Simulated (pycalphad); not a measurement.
Al-Zn solution, phase liquid, at 1450 K; mixing quantities and activities refer to the pure elements in the same phase at that temperature, stable or not.

CALPHAD calculation (pycalphad, COST 507 light-alloy database (1999)), 1 atm. No gas phase is included, though pure Zn would boil below 1450 K. These are 1990s assessments: newer ones move some temperatures and phases.

The enthalpy of mixing at x = 0.5 is 2.62 kJ/mol.

### Question
Take a regular solution with Ω = 4 ΔH(0.5). How do its activities of Zn, and those of an ideal solution, compare with the assessed ones?

### Answer
Ω = 10.5 kJ/mol, a = x exp[Ω(1 − x)²/RT].

| x(Zn) | ideal | regular | assessed | assessed / regular |
|---|---|---|---|---|
| 0.02 | 0.02 | 0.0460 | 0.0311 | 0.68 |
| 0.05 | 0.05 | 0.109 | 0.0757 | 0.69 |
| 0.1 | 0.1 | 0.202 | 0.145 | 0.72 |
| 0.2 | 0.2 | 0.349 | 0.268 | 0.77 |
| 0.3 | 0.3 | 0.459 | 0.376 | 0.82 |
| 0.4 | 0.4 | 0.547 | 0.472 | 0.86 |
| 0.5 | 0.5 | 0.621 | 0.561 | 0.90 |
| 0.6 | 0.6 | 0.689 | 0.646 | 0.94 |
| 0.7 | 0.7 | 0.757 | 0.730 | 0.96 |
| 0.8 | 0.8 | 0.828 | 0.815 | 0.98 |
| 0.9 | 0.9 | 0.908 | 0.904 | 1.00 |
| 0.95 | 0.95 | 0.952 | 0.951 | 1.00 |
| 0.98 | 0.98 | 0.980 | 0.980 | 1.00 |
The regular model is symmetric and has no excess entropy; the assessment has an excess entropy of 0.8 J/(mol K) at x = 0.5, and ΔH = 1.67 at x = 0.2 against 1.67 kJ/mol at 0.8.
